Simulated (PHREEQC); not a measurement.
Make-up at 20 °C: 0.053 mol NiCl2 and 0.0015 mol FeSO4 per kg of water. Closed to the air; pH follows from the charge balance.

Model: ion-association model, wateq4f.dat, run in PHREEQC.

| quantity | before | after |
|---|---|---|
| pH | 5.88 | 6.46 |
| ionic strength (mol/kgw) | 0.152 | 0.162 |
| SO4-2 (mol/kgw) | 0.000764 | 0.000734 |
| HSO4- (mol/kgw) | 3.81e-8 | 9.51e-9 |

**Question.** Name the change that produced these shifts.
A) NiCl2 replaced by FeCl2 at the same molality
B) FeSO4 from 0.0015 to 0.00015 mol/kgw
C) 0.012 mol/kgw (CH3)4NF added
D) diluted 100-fold with water
E) NiCl2 replaced by SrCl2 at the same molality

**Answer.** E, NiCl2 replaced by SrCl2 at the same molality

This is a speciation only: nothing precipitates in the calculation. Some of these states are supersaturated (in Celestite, for instance).
